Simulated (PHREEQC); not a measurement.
3.8 g of hydrous ferric oxide (600 m²/g; 0.2 weak and 0.005 strong sites per Fe, Dzombak-Morel constants, diffuse double layer) in 1 kg of water with 0.3 mol/kgw of an inert sodium salt and 6.9 mmol/kgw Na2SO4 and 0.28 mmol/kgw NaAsO2, at 25 °C; the pH is set by adding NaOH or the inert anion's acid. No oxygen is let in. No CO2 enters from the air. Precipitation was switched off in this run.

Base run: PHREEQC, ion-association model, wateq4f.dat. Each further column changes one thing. The table gives S sorbed (%).

```
pH   base  background salt from 0.3 to 0.03 mol/kgw  oxide from 3.8 to 19 g/kgw
---  ----  ----------------------------------------  --------------------------
3    41.4                                      54.6                         ___
4    40.5                                       ___                        98.3
4.5  39.6                                      52.3                        97.8
5.5  32.7                                      44.2                         ___
6.5  17.2                                      25.9                        63.9
7.5   3.7                                       7.3                        17.0
8     1.0                                       2.1                         4.8
9     0.0                                       0.1                         0.2
```

Some entries are withheld; supply them.


- 3, oxide from 3.8 to 19 g/kgw: 98.5
- 4, background salt from 0.3 to 0.03 mol/kgw: 53.5
- 5.5, oxide from 3.8 to 19 g/kgw: 92.7

The oxide is taken as insoluble; below pH 4 it would dissolve.
